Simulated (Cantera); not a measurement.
Source: NASA polynomial tables (part measured, part estimated), evaluated in Cantera. Values are per mole of reaction as written; species without (g) are pure solids or liquids, kept so even where they would boil at 1 bar. VN, VO: taken at fixed stoichiometry.

2 VO + N2O(g) = O3(g) + 2 VN

| T (K) | ΔH° (kJ) | ΔS° (J/K) | ΔG° (kJ) | log10 K |
|---|---|---|---|---|
| 373 | 488.5 | 12.5 | 483.8 | -67.75 |
| 473 | 487.4 | 9.9 | 482.7 | -53.31 |
| 573 | (withheld) | (withheld) | (withheld) | (withheld) |
| 673 | 485.6 | 6.7 | 481.1 | -37.34 |
| 773 | 484.6 | 5.4 | 480.5 | -32.47 |
| 873 | 483.6 | 4.1 | 480.0 | -28.72 |
| 973 | (withheld) | (withheld) | (withheld) | (withheld) |

Q: Complete the blanks.

A: 
- 573, ΔH° (kJ): 486.5
- 573, ΔS° (J/K): 8.1
- 573, ΔG° (kJ): 481.8
- 573, log10 K: -43.92
- 973, ΔH° (kJ): 482.4
- 973, ΔS° (J/K): 2.8
- 973, ΔG° (kJ): 479.7
- 973, log10 K: -25.75
